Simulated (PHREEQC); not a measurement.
PHREEQC input (ion-association model, wateq4f.dat):

```
SOLUTION 1
  temp 25
  units mol/kgw
  pH 7 charge
  F 0.511
  N(-3) 0.149
  Si 0.063
END
```

Output (species under 1e-10 mol/kgw left out):

```
Initial solution 1.

-----------------------------Solution composition------------------------------

	Elements           Molality       Moles

	F                 5.110e-01   5.110e-01
	N(-3)             1.490e-01   1.490e-01
	Si                6.300e-02   6.300e-02

----------------------------Description of solution----------------------------

                                       pH  =   2.470      Charge balance
                                       pe  =   4.000
                        Activity of water  =   0.994
                 Ionic strength (mol/kgw)  =   2.163e-01
                       Mass of water (kg)  =   1.000e+00
                 Total alkalinity (eq/kg)  =  -3.620e-01
                       Temperature (°C)  =  25.00
                  Electrical balance (eq)  =  -1.379e-14
 Percent error, 100*(Cat-|An|)/(Cat+|An|)  =  -0.00
                               Iterations  =  12
                                  Total H  = 1.117184e+02
                                  Total O  = 5.550622e+01

----------------------------Distribution of species----------------------------

                                               Log       Log       Log    mole V
   Species          Molality    Activity  Molality  Activity     Gamma  cm³/mol

   H+              4.260e-03   3.385e-03    -2.371    -2.470    -0.100      0.00
   H2O             5.551e+01   9.944e-01     1.744    -0.002     0.000     18.07
F             5.110e-01
   HF              7.157e-02   7.523e-02    -1.145    -1.124     0.022     (0)
   SiF6-2          6.300e-02   1.826e-02    -1.201    -1.739    -0.538     (0)
   F-              2.115e-02   1.482e-02    -1.675    -1.829    -0.155     (0)
   H2F2            1.403e-02   1.475e-02    -1.853    -1.831     0.022     (0)
   HF2-            6.106e-03   4.278e-03    -2.214    -2.369    -0.155     (0)
N(-3)         1.490e-01
   NH4+            1.490e-01   1.108e-01    -0.827    -0.956    -0.129     (0)
   NH3             1.865e-08   1.865e-08    -7.729    -7.729     0.000     (0)
Si            6.300e-02
   SiF6-2          6.300e-02   1.826e-02    -1.201    -1.739    -0.538     (0)

------------------------------Saturation indices-------------------------------

  Phase               SI** log IAP   log K(298 K,   1 atm)

  Chalcedony       -7.52    -11.07   -3.55  SiO2
  Cristobalite     -7.48    -11.07   -3.59  SiO2
  H2(g)           -12.94    -16.09   -3.15  H2
  H2O(g)           -1.51     -0.00    1.51  H2O
  NH3(g)           -9.50     -7.73    1.77  NH3
  O2(g)           -57.31    -60.20   -2.89  O2
  Quartz           -7.09    -11.07   -3.98  SiO2
  Silicagel        -8.05    -11.07   -3.02  SiO2
  SiO2(a)          -8.35    -11.07   -2.71  SiO2

**For a gas, SI = log10(fugacity). Fugacity = pressure * phi / 1 atm.
  For ideal gases, phi = 1.
```

Precipitation was switched off in this run. Species that the database lacks are ignored. wateq4f.dat counts part of the HF as a dimer, H2F2, which phreeqc.dat doesn't know; its constant is uncertain. SiF6-2 is the database's only silicon fluoride. Rows of some solids may be left out of the saturation table. The pe isn't typed and stays at its default of 4, so the indices of metals, sulfur and redox gases mean little.
